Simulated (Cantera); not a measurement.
Feed: 1 mol CH4, 0.028 mol CO2, 34 mol N2, 0.00073 mol H2, equilibrated at 13300 Pa.

Method: chemical equilibrium by Gibbs-energy minimisation in Cantera with the NASA 1993 tables (ideal gas, pure condensed phases). Candidate condensed phases: C, C6H6, C7H8, C8H18, H2O; 169 gas species. Ions and electrons are included (thermal ionisation). The numbers say what is thermodynamically allowed, not how fast it happens.

Task: Which condensed phases are stable at each of these points (T (K)): 2000, 2500, 3000, 3500, 4000, 4500, 5000?

Result: 
```json
[
 {"T (K)": "2000", "condensed phases": "C(graphite)", "C condensed (%)": "82.0"},
 {"T (K)": "2500", "condensed phases": "C(graphite)", "C condensed (%)": "35.9"},
 {"T (K)": "3000", "condensed phases": "gas only", "C condensed (%)": "0.0"},
 {"T (K)": "3500", "condensed phases": "gas only", "C condensed (%)": "0.0"},
 {"T (K)": "4000", "condensed phases": "gas only", "C condensed (%)": "0.0"},
 {"T (K)": "4500", "condensed phases": "gas only", "C condensed (%)": "0.0"},
 {"T (K)": "5000", "condensed phases": "gas only", "C condensed (%)": "0.0"}
]
```

From 2000 K to 2500 K the condensed part is C(graphite). From 3000 K to 5000 K nothing is condensed.
